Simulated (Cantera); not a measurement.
## Reactions in the system H-Nb-O

Cantera with NASA thermochemical tables; ideal gases at 1 bar, condensed phases pure. Values are per mole of reaction as written; species without (g) are pure solids or liquids, kept so even where they would boil at 1 bar. NbO: taken at fixed stoichiometry.

2 Nb2O5 + 3 H2(g) = 4 NbO + 6 OH(g)

| T (K) | ΔH° (kJ) | ΔS° (J/K) | ΔG° (kJ) | log10 K | condensed phases |
|---|---|---|---|---|---|
| 2098 | 2043.7 | 412.1 | 1179.0 | -29.35 | Nb2O5(l), NbO(s) |
| 2173 | 2033.9 | 407.5 | 1148.3 | -27.60 | Nb2O5(l), NbO(s) |
| 2248 | 2365.8 | 557.7 | 1112.0 | -25.84 | Nb2O5(l), NbO(l) |
| 2323 | 2356.3 | 553.6 | 1070.3 | -24.07 | Nb2O5(l), NbO(l) |
| 2398 | 2346.9 | 549.6 | 1029.0 | -22.41 | Nb2O5(l), NbO(l) |
| 2473 | 2337.6 | 545.8 | 987.9 | -20.87 | Nb2O5(l), NbO(l) |
| 2548 | 2328.2 | 542.0 | 947.1 | -19.42 | Nb2O5(l), NbO(l) |
| 2623 | 2318.9 | 538.4 | 906.6 | -18.05 | Nb2O5(l), NbO(l) |
| 2698 | 2309.6 | 535.0 | 866.3 | -16.77 | Nb2O5(l), NbO(l) |
